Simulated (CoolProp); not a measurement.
R1123 at 293.15 K and 1.47 MPa is compressed adiabatically to 6.01 MPa with isentropic efficiency 0.6. Each further row changes one setting.

Model: reference Helmholtz-energy equation of state, Akasaka 2020, in CoolProp.

| case | work (kJ/kg) | final temperature (K) | final density (kg/m³) |
|---|---|---|---|
| as stated | (withheld) | 385.0 | (withheld) |
| efficiency 1 | (withheld) | 370.9 | (withheld) |
| efficiency 0.65 | (withheld) | 382.1 | (withheld) |

**Question.** Fill in the missing entries.

**Answer.** 
- as stated, work (kJ/kg): 55.2
- as stated, final density (kg/m³): 224
- efficiency 1, work (kJ/kg): 33.1
- efficiency 1, final density (kg/m³): 259
- efficiency 0.65, work (kJ/kg): 50.9
- efficiency 0.65, final density (kg/m³): 230
